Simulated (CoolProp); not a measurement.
A simple Rankine cycle with 1-butene: condensing at 330.15 K, boiler at 1.85 MPa, turbine inlet 380 K, turbine efficiency 0.9, pump efficiency 0.7, no recuperator. Each further row changes one setting.

The numbers come from the reference Helmholtz-energy equation of state, Lemmon 2005 in CoolProp. It is a short technical equation, of lower accuracy than the large ones.

| case | thermal efficiency (%) | net work (kJ/kg) | heat in (kJ/kg) | turbine exit temperature (K) | volume ratio over the turbine |
|---|---|---|---|---|---|
| as stated | 8.9 | 33.5 | 376 | 341.4 | 2.84 |
| turbine inlet 400 K | 8.9 | 37.9 | 424 | 364.0 | 2.74 |
| condensing temperature 322.15 K | 10.4 | 41.0 | 396 | 334.6 | 3.47 |
| boiler pressure 1.29 MPa | 5.9 | 23.6 | 399 | 358.4 | 1.86 |
| turbine efficiency 0.8 | 7.8 | 29.5 | 376 | 343.5 | 2.87 |
